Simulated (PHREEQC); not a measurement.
PHREEQC input (ion-association model, wateq4f.dat):

```
SOLUTION 1
  temp 40
  units mmol/kgw
  pH 7 charge
  S(-2) 19
  Cl 1.4
  As(3) 0.073
  Na 0.073
END
```

Output (species under 1e-08 mol/kgw left out):

```
Initial solution 1.

-----------------------------Solution composition------------------------------

	Elements           Molality       Moles

	As(3)             7.300e-05   7.300e-05
	Cl                1.400e-03   1.400e-03
	Na                7.300e-05   7.300e-05
	S(-2)             1.900e-02   1.900e-02

----------------------------Description of solution----------------------------

                                       pH  =   2.886      Charge balance
                                       pe  =   4.000
                        Activity of water  =   1.000
                 Ionic strength (mol/kgw)  =   1.428e-03
                       Mass of water (kg)  =   1.000e+00
                 Total alkalinity (eq/kg)  =  -1.327e-03
                       Temperature (°C)  =  40.00
                  Electrical balance (eq)  =   5.871e-19
 Percent error, 100*(Cat-|An|)/(Cat+|An|)  =   0.00
                               Iterations  =  10
                                  Total H  = 1.110515e+02
                                  Total O  = 5.550622e+01

----------------------------Distribution of species----------------------------

                                               Log       Log       Log    mole V
   Species          Molality    Activity  Molality  Activity     Gamma  cm³/mol

   H+              1.355e-03   1.301e-03    -2.868    -2.886    -0.018      0.00
   H2O             5.551e+01   9.996e-01     1.744    -0.000     0.000     18.16
As(3)         7.300e-05
   As3S4(HS)2-     2.363e-05   2.263e-05    -4.627    -4.645    -0.019     (0)
   AsS(OH)(HS)-    2.124e-06   2.035e-06    -5.673    -5.691    -0.019     (0)
Cl            1.400e-03
   Cl-             1.400e-03   1.340e-03    -2.854    -2.873    -0.019     (0)
Na            7.300e-05
   Na+             7.300e-05   6.991e-05    -4.137    -4.155    -0.019     (0)
S(-2)         1.900e-02
   H2S             1.885e-02   1.886e-02    -1.725    -1.725     0.000     (0)
   As3S4(HS)2-     2.363e-05   2.263e-05    -4.627    -4.645    -0.019     (0)
   HS-             2.555e-06   2.446e-06    -5.593    -5.612    -0.019     (0)
   AsS(OH)(HS)-    2.124e-06   2.035e-06    -5.673    -5.691    -0.019     (0)

------------------------------Saturation indices-------------------------------

  Phase               SI** log IAP   log K(313 K,   1 atm)

  Arsenolite      -18.11    -19.24   -1.13  As2O3
  As2S3(am)        -1.88    -44.73  -42.85  As2S3
  As_native       -18.71    -30.28  -11.57  As
  Claudetite      -18.14    -19.24   -1.10  As2O3
  H2(g)           -13.77    -16.98   -3.21  H2
  H2O(g)           -1.14     -0.00    1.14  H2O
  H2S(g)           -0.57     -1.72   -1.16  H2S
  Halite           -8.64     -7.03    1.61  NaCl
  O2(g)           -50.82    -53.80   -2.98  O2
  Orpiment         -0.64    -44.73  -44.09  As2S3
  Realgar          -6.14    -25.00  -18.86  AsS
  Sulfur            7.53     -7.22  -14.75  S

**For a gas, SI = log10(fugacity). Fugacity = pressure * phi / 1 atm.
  For ideal gases, phi = 1.
```

No solid was allowed to form. Species that the database lacks are ignored. At this temperature some constants are extrapolated from 25 °C, and those without enthalpy data are left unchanged. The polysulfide entries of wateq4f.dat were taken out for this run. Rows of some solids may be left out of the saturation table. The pe isn't typed and stays at its default of 4, so the indices of metals, sulfur and redox gases mean little. Solids whose constants lack an enthalpy keep their 25 °C log K in the table.
